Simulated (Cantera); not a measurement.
Mixture: C2H4 : O2 : N2 = 1 : 2.31 : 8.68 (molar parts), at 760 Torr, adiabatic and at constant pressure. Ignition delay is the time to a rise of 400 K.

Model: GRI-Mech 3.0 (53 species, 325 reactions), integrated in Cantera. GRI-Mech 3.0 was tuned for natural gas; its chemistry of ethylene as a main component is partial and can be far from experiment. Where the delays flatten at high temperature, the 400 K rule measures the pace of heat release, not the induction time.

### Question
Predict: delay at 1075 K; delay at 1225 K; delay at 1375 K; delay at 1525 K; delay at 1675 K; apparent activation energy between 1600 and 1750 K.

### Answer
- delay at 1075 K: 19.7 ms
- delay at 1225 K: 0.283 ms
- delay at 1375 K: 56.8 µs
- delay at 1525 K: 26.6 µs
- delay at 1675 K: 15.8 µs
- apparent activation energy between 1600 and 1750 K: 71 kJ/mol
